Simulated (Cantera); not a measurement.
A perfectly stirred reactor is fed with C2H6 : O2 : N2 = 0.0032 : 0.019 : 1 (molar parts), at 1.80 bar; it is held at 1525 K, and followed from long to short residence time.

Model: GRI-Mech 3.0 (53 species, 325 reactions), integrated in Cantera.

**Question.** What does this change do: temperature 1525 to 1423 K?

**Answer.** 
```json
[
 {"quantity": "x(C2H6) at τ = 7.20 s", "before": "4.57e-8", "after": "8.38e-8"},
 {"quantity": "x(O2) at τ = 7.20 s", "before": "0.00761", "after": "0.00762"},
 {"quantity": "x(O) at τ = 7.20 s", "before": "3.57e-6", "after": "2.45e-6"},
 {"quantity": "x(HO2) at τ = 7.20 s", "before": "6.19e-8", "after": "9.74e-8"},
 {"quantity": "x(OH) at τ = 7.20 s", "before": "3.45e-5", "after": "2.32e-5"},
 {"quantity": "x(C2H6) at τ = 29.0 ms", "before": "1.55e-6", "after": "2.60e-6"},
 {"quantity": "x(O2) at τ = 29.0 ms", "before": "0.00773", "after": "0.00780"},
 {"quantity": "x(O) at τ = 29.0 ms", "before": "9.82e-5", "after": "7.00e-5"},
 {"quantity": "x(HO2) at τ = 29.0 ms", "before": "1.27e-6", "after": "1.78e-6"},
 {"quantity": "x(OH) at τ = 29.0 ms", "before": "0.000179", "after": "0.000123"}
]
```

**Question.** What does this change do: 0.031 parts CH4 added?

**Answer.** 
```csv
quantity,before,after
x(C2H6) at τ = 7.20 s,4.57e-8,3.41e-6
x(O2) at τ = 7.20 s,0.00761,5.57e-5
x(O) at τ = 7.20 s,3.57e-6,6.32e-10
x(HO2) at τ = 7.20 s,6.19e-8,5.21e-9
x(OH) at τ = 7.20 s,3.45e-5,5.67e-8
x(C2H6) at τ = 29.0 ms,1.55e-6,0.000201
x(O2) at τ = 29.0 ms,0.00773,0.00327
x(O) at τ = 29.0 ms,9.82e-5,1.18e-7
x(HO2) at τ = 29.0 ms,1.27e-6,4.03e-7
x(OH) at τ = 29.0 ms,0.000179,4.59e-7
```
The temperature is held fixed by assumption; the heat of reaction is taken as removed at once.
